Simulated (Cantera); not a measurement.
# Stirred combustor or abatement burner

A perfectly stirred reactor is fed with 8.26 % C2H6, 19.3 % O2, 72.5 % N2, at 0.987 atm; it is adiabatic with a 773 K inlet, and is followed from long to short residence time, starting on the burning branch (τ in s: 0.067, 0.035, 0.019, 0.01, 0.0053, 0.0028, 0.0015, 0.00079, 0.00042, 0.00022, 0.00012, 6.3e-05, 3.4e-05).

Cantera simulation using GRI-Mech 3.0 (53 species, 325 reactions); the numbers are that mechanism's predictions, not measurements.

| τ (s) | T (K) | x C2H6 | x O2 | x H2O | x O | x H | x C2H | x N2O |
|---|---|---|---|---|---|---|---|---|
| 0.067 | 2284 | 3.57e-7 | 8.85e-5 | 0.149 | 5.64e-5 | 0.00389 | 2.97e-8 | 1.69e-8 |
| 0.035 | 2278 | 6.50e-7 | 0.000130 | 0.148 | 7.63e-5 | 0.00453 | 5.07e-8 | 2.16e-8 |
| 0.019 | 2271 | 1.13e-6 | 0.000189 | 0.148 | 0.000102 | 0.00526 | 8.21e-8 | 2.77e-8 |
| 0.010 | 2262 | 2.03e-6 | 0.000281 | 0.147 | 0.000138 | 0.00611 | 1.35e-7 | 3.64e-8 |
| 0.0053 | 2253 | 3.62e-6 | 0.000419 | 0.147 | 0.000179 | 0.00696 | 2.22e-7 | 4.85e-8 |
| 0.0028 | 2243 | 6.55e-6 | 0.000634 | 0.146 | 0.000223 | 0.00774 | 3.72e-7 | 6.64e-8 |
| 0.0015 | 2234 | 1.19e-5 | 0.000977 | 0.146 | 0.000264 | 0.00834 | 6.35e-7 | 9.18e-8 |
| 0.00079 | 2223 | 2.25e-5 | 0.00158 | 0.145 | 0.000302 | 0.00872 | 1.13e-6 | 1.26e-7 |
| 0.00042 | 2208 | 4.33e-5 | 0.00267 | 0.145 | 0.000338 | 0.00883 | 2.03e-6 | 1.57e-7 |
| 0.00022 | 2184 | 8.88e-5 | 0.00479 | 0.145 | 0.000377 | 0.00864 | 3.58e-6 | 1.55e-7 |
| 0.00012 | 2139 | 0.000192 | 0.00890 | 0.143 | 0.000412 | 0.00795 | 5.60e-6 | 1.02e-7 |
| 6.3e-5 | 773 | 0.0826 | 0.193 | <1e-12 | <1e-12 | <1e-12 | <1e-12 | <1e-12 |
| 3.4e-5 | 773 | 0.0826 | 0.193 | <1e-12 | <1e-12 | <1e-12 | <1e-12 | <1e-12 |
x: mole fraction; the columns are a selection and need not sum to one.
